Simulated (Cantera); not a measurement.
Standard-state values (1 bar) from the NASA 1993 polynomials, evaluated with Cantera. Values are per mole of reaction as written; species without (g) are pure solids or liquids, kept so even where they would boil at 1 bar.

**Question.** Between 673 and 1573 K, where is each reaction favourable under standard conditions?
- H2O2(g) + 2 Mg → H2(g) + 2 MgO

**Answer.** 
- H2O2(g) + 2 Mg → H2(g) + 2 MgO: ΔG° is -991 kJ at 673 K and -889 kJ at 1573 K; it stays negative (K > 1). ΔH° is -1074 kJ and ΔS° -117 J/K at 1573 K.
